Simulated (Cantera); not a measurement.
Standard-state values (1 bar) from the NASA 1993 polynomials, evaluated with Cantera. Values are per mole of reaction as written; species without (g) are pure solids or liquids, kept so even where they would boil at 1 bar.

N2O(g) + Sr → 2 N(g) + SrO, with ΔH° = 271.8 kJ and ΔS° = 87.3 J/K at 300 K.

How far is the shortcut ΔG° ≈ ΔH°(300 K) − T·ΔS°(300 K) from the full temperature-dependent value at 1450, 1550, 1650, 1750, 1850 K?


```json
[
 {"T (K)": "1450", "shortcut (kJ)": "145.2", "full (kJ)": "130.4", "difference (kJ)": "14.9", "difference in log10 K": "-0.54", "condensed phases": "Sr(l), SrO(s)"},
 {"T (K)": "1550", "shortcut (kJ)": "136.5", "full (kJ)": "120.3", "difference (kJ)": "16.2", "difference in log10 K": "-0.55", "condensed phases": "Sr(l), SrO(s)"},
 {"T (K)": "1650", "shortcut (kJ)": "127.8", "full (kJ)": "110.1", "difference (kJ)": "17.6", "difference in log10 K": "-0.56", "condensed phases": "Sr(l), SrO(s)"},
 {"T (K)": "1750", "shortcut (kJ)": "119.0", "full (kJ)": "100.0", "difference (kJ)": "19.1", "difference in log10 K": "-0.57", "condensed phases": "Sr(l), SrO(s)"},
 {"T (K)": "1850", "shortcut (kJ)": "110.3", "full (kJ)": "89.8", "difference (kJ)": "20.6", "difference in log10 K": "-0.58", "condensed phases": "Sr(l), SrO(s)"}
]
```
The shortcut ignores heat capacities and the phase changes listed.
